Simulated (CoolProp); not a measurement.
The fluid at 298.15 K and 6.88 MPa is throttled through a valve to 1.77 MPa with no heat exchange. The same conditions are run with several fluids, on thermodynamics alone (safety and materials aside).

Values from CoolProp's reference Helmholtz-energy equation of state of each fluid (c-C4F8 (RC318): Platzer 1990; R22: Kamei 1995; R1234yf: Lemmon 2022; ethanol: Schroeder 2014; tetradecamethylhexasiloxane (MD4M): Thol 2019). The equations of Platzer and Polt are older, rougher fits.

| fluid | temperature change (K) | final density (kg/m³) |
|---|---|---|
| c-C4F8 (RC318) | (withheld) | (withheld) |
| R22 | (withheld) | 1190 |
| R1234yf | (withheld) | 1100 |
| ethanol | (withheld) | 785 |
| tetradecamethylhexasiloxane (MD4M) | (withheld) | 887 |

Question: Some entries are withheld; supply them.

Answer: 
- c-C4F8 (RC318), temperature change (K): +0.8
- c-C4F8 (RC318), final density (kg/m³): 1510
- R22, temperature change (K): +0.3
- R1234yf, temperature change (K): +0.4
- ethanol, temperature change (K): +1.8
- tetradecamethylhexasiloxane (MD4M), temperature change (K): +2.3
